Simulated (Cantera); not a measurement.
Equilibrium for thermal oxidation and active oxidation of silicon: Si + CO2 + H2

Charge: 1 mol Si, a varied amount of CO2, 2.4 mol H2, held at 0.225 Torr.

These are equilibrium values from Cantera (NASA tables, ideal gas, pure condensed phases), not measurements of a reactor. Candidate condensed phases: C, C6H6, C7H8, C8H18, H2O, Si, SiC, SiO2; 123 gas species. The tables hold silica as quartz up to 1696 K and as liquid above; real silica turns to tridymite and cristobalite and melts near 1996 K. The numbers say what is thermodynamically allowed, not how fast it happens.

Stable condensed phases:

```
T in K \ n(CO2) in mol
         0.59 0.69  0.8 0.94  1.1  1.3  1.5  1.8  2.1  2.4  2.9  3.4  3.9
   2123     A    A    A    A    A    A    A    A    A    A    A    A    A
   2073     A    A    A    A    A    A    A    A    A    A    A    A    A
   2023     A    A    A    A    A    A    A    A    A    A    A    A    A
   1973     B    B    A    A    A    A    A    A    A    A    C    C    C
   1923     B    B    B    A    A    A    A    C    C    C    C    C    C
   1873     B    B    B    B    A    A    C    C    C    C    C    C    C
   1823     B    B    B    B    A    C    C    C    C    C    C    C    C
   1773     B    B    B    B    C    C    C    C    C    C    C    C    C
   1723     B    B    B    B    C    C    C    C    C    C    C    C    C
   1673     B    B    B    B    C    C    C    C    C    C    C    C    C
   1623     B    B    B    B    C    C    C    C    C    C    C    C    C
   1573     B    B    B    B    C    C    C    C    C    C    C    C    C
   1523     B    B    B    B    C    C    C    C    C    C    C    C    C
   1473     B    B    B    B    C    C    C    C    C    C    C    C    C
```

A: gas only; B: SiC; C: SiO2.
